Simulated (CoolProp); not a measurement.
Vapour-liquid equilibrium of R134a (1) + CF3OCH3 (HFE-143m) (2) at 57.75 °C; x and y are mole fractions of (1).

Model: multi-fluid Helmholtz-energy mixture model, Tillner-Roth 1994 and Akasaka 2012; pair parameters Bell 2016, in CoolProp.

| x | bubble pressure, mixture model (kPa) | bubble pressure, Raoult's law (kPa) | y, mixture model | y, Raoult's law |
|---|---|---|---|---|
| 0.05 | 1371 | 1367 | 0.057 | 0.058 |
| 0.15 | 1401 | 1391 | 0.168 | 0.172 |
| 0.25 | 1429 | 1415 | 0.274 | 0.282 |
| 0.35 | 1456 | 1439 | 0.377 | 0.388 |
| 0.45 | 1481 | 1462 | 0.477 | 0.490 |
| 0.55 | 1504 | 1486 | 0.575 | 0.590 |
| 0.65 | 1526 | 1510 | 0.672 | 0.686 |
| 0.75 | 1547 | 1534 | 0.766 | 0.779 |
| 0.85 | 1567 | 1558 | 0.860 | 0.870 |
| 0.95 | 1585 | 1582 | 0.954 | 0.957 |

The largest gap from Raoult's law is +1.3 % in bubble pressure, at x = 0.45. No azeotrope shows between x = 0.05 and 0.95.

Pair parameters are fitted to limited data, so mixtures are less certain than the pure fluids.
